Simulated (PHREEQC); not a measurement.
Dissolve 0.1 mol/kgw Cu(NO3)2 and 3.3e-05 mol/kgw Na2SO4 at 25 °C. Closed to the air; pH follows from the charge balance.

The numbers come from PHREEQC with the ion-association model, wateq4f.dat.

### Question
Give the saturation index SI = log(IAP/K) of Antlerite (Cu3(OH)4SO4), Brochantite (Cu4(OH)6SO4), Cu(OH)2 (Cu(OH)2), Cu2(OH)3NO3 (Cu2(OH)3NO3), before anything precipitates. Which could form?

### Answer
Antlerite -1.49; Brochantite -1.64; Cu(OH)2 -1.74; Cu2(OH)3NO3 -0.54. All of them are undersaturated. (pH 4.22.)
